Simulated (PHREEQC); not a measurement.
Nickel, zinc or cadmium bath (model solution)

Dissolve 0.053 mol CdCl2 and 0.0018 mol H3BO3 per kg of water at 25 °C. Closed to the air; pH follows from the charge balance.

The numbers come from PHREEQC with the ion-association model, wateq4f.dat.

Question: Give the saturation index SI = log(IAP/K) of Cd(OH)2 (Cd(OH)2), CdOHCl (CdOHCl), before anything precipitates. Which could form?

Answer: Cd(OH)2 -4.92; CdOHCl -1.59. All of them are undersaturated. (pH 5.49.)
